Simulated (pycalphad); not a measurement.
Computed with pycalphad from the COST 507 light-alloy database (1999), at 1 atm. The data set is of 1999 and partly superseded. Phase fractions are per mole of atoms.

**Question.** Give the equilibrium state of Al-11.2Si-0.3427C (wt.%) at 1400 K.

**Answer.** liquid, fraction 0.982, with 11.2 Si, <0.01 C wt.%; AL8SIC7, fraction 0.018, with 8.6 Si, 25.6 C wt.%.

**Question.** Give the equilibrium state of Al-11.2Si-0.3427C (wt.%) at 800 K.

**Answer.** 
```
T = 800.00 K, P = 101325 Pa, N = 1 mol of atoms
G = -29632 J/mol, H = 13379 J/mol, S = 53.76 J/(mol K)  (SER reference)
chemical potentials (J/mol): Al -30239, Si -21475, C -73875
phase             fraction      x(Al)      x(Si)       x(C)
FCC_A1              0.8857     0.9902     0.0098   2.74e-13
DIAMOND_A4          0.0970    3.3e-07     1.0000   1.94e-11
AL4SIC4             0.0173     0.4444     0.1111     0.4444
```

Database names, with the compositions (at.%) that they take in these runs: AL8SIC7: Al 50 C 44 Si 6; AL4SIC4: Al 44 C 44 Si 11. FCC_A1 is fcc; DIAMOND_A4 is diamond (Si).
